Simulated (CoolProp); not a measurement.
The fluid at 293.15 K and 2.33 MPa flows at 0.3 m/s in a round tube of 20 mm bore and 15 µm roughness, fully developed (64/Re and Nu = 3.66 if laminar; Colebrook and Gnielinski if turbulent). The same conditions are run with several fluids, on thermodynamics alone (safety and materials aside).

Values from CoolProp's reference Helmholtz-energy equation of state of each fluid (R125: Lemmon 2005; o-xylene: Zhou 2012; R1234yf: Lemmon 2022; ethylbenzene: Zhou 2012; C3F8 (R218): Lemmon 2006).

```json
[
 {"fluid": "R125", "Reynolds number": "46700", "Darcy friction factor": "0.0236", "pressure drop (Pa/m)": "65.3", "heat-transfer coefficient (W/(m² K))": "765", "mass flow (kg/h)": "418"},
 {"fluid": "o-xylene", "Reynolds number": "6400", "Darcy friction factor": "0.0358", "pressure drop (Pa/m)": "71.0", "heat-transfer coefficient (W/(m² K))": "403", "mass flow (kg/h)": "299"},
 {"fluid": "R1234yf", "Reynolds number": "41700", "Darcy friction factor": "0.0240", "pressure drop (Pa/m)": "60.5", "heat-transfer coefficient (W/(m² K))": "723", "mass flow (kg/h)": "380"},
 {"fluid": "ethylbenzene", "Reynolds number": "7900", "Darcy friction factor": "0.0339", "pressure drop (Pa/m)": "66.3", "heat-transfer coefficient (W/(m² K))": "451", "mass flow (kg/h)": "295"},
 {"fluid": "C3F8 (R218)", "Reynolds number": "42800", "Darcy friction factor": "0.0239", "pressure drop (Pa/m)": "73.9", "heat-transfer coefficient (W/(m² K))": "614", "mass flow (kg/h)": "466"}
]
```

Transport values come from each fluid's own correlations; those of R1234yf, ethylbenzene, C3F8 (R218) are estimates that may be off by 10 % or more.
